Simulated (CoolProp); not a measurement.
A single-stage vapour-compression cycle with the fluid: evaporating at 289.15 K (dew point), condensing at 359.15 K (bubble point), superheat 10 K, subcooling 0 K, compressor efficiency 0.7, no pressure losses. The same conditions are run with several fluids, on thermodynamics alone (safety and materials aside).

Computed with CoolProp (reference Helmholtz-energy equation of state of each fluid (diethyl ether: Thol 2014; R141b: Lemmon 2006; R245ca: Zhou 2016; R11: Jacobsen 1992; chloromethane (R40): Thol 2014)).

```tsv
fluid	cooling COP	pressure ratio	discharge temperature (K)	refrigerating effect (kJ/kg)	volumetric capacity (kJ/m³)
diethyl ether	2.02	9.36	369.4	220	336
R141b	2.21	8.80	391.0	154	412
R245ca	1.97	9.53	370.6	118	457
R11	2.24	7.89	399.5	126	547
chloromethane (R40)	2.10	5.63	454.5	274	2660
```
